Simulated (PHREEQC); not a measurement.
Part of a PHREEQC output (ion-association model, phreeqc.dat) (species under 1e-09 mol/kgw left out):

```
Initial solution 1.

-----------------------------Solution composition------------------------------

	Elements           Molality       Moles

	B                 1.200e-03   1.200e-03
	Cl                7.000e-05   7.000e-05
	K                 5.300e-04   5.300e-04
	P                 2.300e-04   2.300e-04

----------------------------Description of solution----------------------------

                                       pH  =   7.797      Charge balance
                                       pe  =   4.000
    Specific Conductance (µS/cm,  25°C)  = 63
                        Density (g/cm³)  =   0.99711
                               Volume (L)  =   1.00302
                        Activity of water  =   1.000
                 Ionic strength (mol/kgw)  =   7.160e-04
                       Mass of water (kg)  =   1.000e+00
                 Total alkalinity (eq/kg)  =   2.300e-04
                       Temperature (°C)  =  25.00
                  Electrical balance (eq)  =  -1.378e-14
 Percent error, 100*(Cat-|An|)/(Cat+|An|)  =  -0.00
                               Iterations  =   6
                                  Total H  = 1.110163e+02
                                  Total O  = 5.551074e+01

----------------------------Distribution of species----------------------------

                                               Log       Log       Log    mole V
   Species          Molality    Activity  Molality  Activity     Gamma  cm³/mol

   OH-             6.543e-07   6.346e-07    -6.184    -6.197    -0.013     -4.11
   H+              1.642e-08   1.595e-08    -7.785    -7.797    -0.013      0.00
   H2O             5.551e+01   1.000e+00     1.744    -0.000     0.000     18.07
B             1.200e-03
   H3BO3           1.157e-03   1.157e-03    -2.937    -2.937     0.000     39.23
   H2BO3-          4.304e-05   4.175e-05    -4.366    -4.379    -0.013     (0)
Cl            7.000e-05
   Cl-             7.000e-05   6.790e-05    -4.155    -4.168    -0.013     18.07
K             5.300e-04
   K+              5.298e-04   5.139e-04    -3.276    -3.289    -0.013      9.00
   KHPO4-          1.704e-07   1.654e-07    -6.769    -6.782    -0.013     38.11
P             2.300e-04
   HPO4-2          1.861e-04   1.650e-04    -3.730    -3.782    -0.052      6.69
   H2PO4-          4.368e-05   4.239e-05    -4.360    -4.373    -0.013     33.20
   KHPO4-          1.704e-07   1.654e-07    -6.769    -6.782    -0.013     38.11
   PO4-3           6.130e-09   4.665e-09    -8.213    -8.331    -0.119    -23.28

------------------------------Saturation indices-------------------------------

  Phase               SI** log IAP   log K(298 K,   1 atm)

  H2(g)           -23.64    -26.74   -3.10  H2
  H2O(g)           -1.50     -0.00    1.50  H2O
  O2(g)           -36.00    -38.89   -2.89  O2
  Sylvite          -8.36     -7.46    0.90  KCl

**For a gas, SI = log10(fugacity). Fugacity = pressure * phi / 1 atm.
  For ideal gases, phi = 1.
```

Problem. What share of the B does its main species hold, and what mean charge does dissolved B carry?

Solution. H3BO3 holds 96 % of the B; over all its species the charge per B is -0.04.

Precipitation was switched off in this run. Species that the database lacks are ignored. Rows of some solids may be left out of the saturation table. The pe isn't typed and stays at its default of 4, so the indices of metals, sulfur and redox gases mean little. The printed conductance leaves out ions that have no diffusion coefficient in the database.
